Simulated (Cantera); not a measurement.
Cantera run:

```python
import numpy as np
import cantera as ct

gas_names = """
    NF3 N ALF3
""".split()
cond_names = """
    AL(cr) AL(L)
""".split()


# ... load() reads the species with a 1 bar reference pressure and builds the phases ...
species = {s.name: s for s in load("nasa_gas.yaml", gas_names) + load("nasa_condensed.yaml", cond_names)}
# Each term lists the table entries of one substance; the one whose range holds T is used.
reactions = {
    'Al + NF3(g) = N(g) + AlF3(g)':
        [(-1, ['AL(cr)', 'AL(L)']), (-1, ['NF3']), (1, ['N']), (1, ['ALF3'])],
}


def pick(names, T):
    return next(species[n] for n in names if species[n].thermo.min_temp <= T <= species[n].thermo.max_temp)


results = []
for label, terms in reactions.items():
    print(label)
    print("     T/K   dH/kJ  dS/(J/K)   dG/kJ   log10 K")
    for T in [1400, 1600, 1800, 2000, 2200]:
        used = [(nu, pick(names, T)) for nu, names in terms]
        dH = sum(nu * s.thermo.h(T) for nu, s in used) / 1e6
        dS = sum(nu * s.thermo.s(T) for nu, s in used) / 1e3
        dG = dH - T * dS / 1e3
        logK = -dG * 1e6 / (ct.gas_constant * T * np.log(10))
        results.append((label, T, dH, dS, dG, logK, [s.name for _, s in used]))
        print(f"{T:8g} {dH:8.1f} {dS:8.1f} {dG:8.1f} {logK:8.2f}")
```

It prints:

```
Al + NF3(g) = N(g) + AlF3(g)
     T/K   dH/kJ  dS/(J/K)   dG/kJ   log10 K
    1400   -624.2    121.2   -793.8    29.62
    1600   -626.8    119.4   -817.9    26.70
    1800   -629.6    117.8   -841.6    24.42
    2000   -632.5    116.3   -865.0    22.59
    2200   -635.5    114.8   -888.1    21.09
```

Standard-state values (1 bar) from the NASA 1993 polynomials, evaluated with Cantera. Condensed species are held in their standard states even where they would react or evaporate.
